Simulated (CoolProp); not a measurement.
The fluid at 265.55 K and 3.96 MPa flows at 0.12 m/s in a round tube of 4.6 mm bore and 0.25 µm roughness, fully developed (64/Re and Nu = 3.66 if laminar; Colebrook and Gnielinski if turbulent). The same conditions are run with several fluids, on thermodynamics alone (safety and materials aside).

Values from CoolProp's reference Helmholtz-energy equation of state of each fluid (R141b: Lemmon 2006; methanol: de Reuck 1993; CHF3 (R23): Penoncello 2003; R13: Platzer 1990). The equations of Platzer and Polt are older, rougher fits.

Rank R141b, methanol, CHF3 (R23), R13 by Reynolds number, highest first.

R13 (5580), CHF3 (R23) (5530), R141b (1130), methanol (480)

```json
[
 {"fluid": "R141b", "Darcy friction factor": "0.0566", "pressure drop (Pa/m)": "115", "heat-transfer coefficient (W/(m² K))": "80.8", "mass flow (kg/h)": "9.34"},
 {"fluid": "methanol", "Darcy friction factor": "0.133", "pressure drop (Pa/m)": "171", "heat-transfer coefficient (W/(m² K))": "166", "mass flow (kg/h)": "5.89"},
 {"fluid": "CHF3 (R23)", "Darcy friction factor": "0.0364", "pressure drop (Pa/m)": "63.5", "heat-transfer coefficient (W/(m² K))": "519", "mass flow (kg/h)": "8.00"},
 {"fluid": "R13", "Darcy friction factor": "0.0363", "pressure drop (Pa/m)": "68.5", "heat-transfer coefficient (W/(m² K))": "363", "mass flow (kg/h)": "8.66"}
]
```

Transport values come from each fluid's own correlations; those of R141b, R13 are estimates that may be off by 10 % or more.
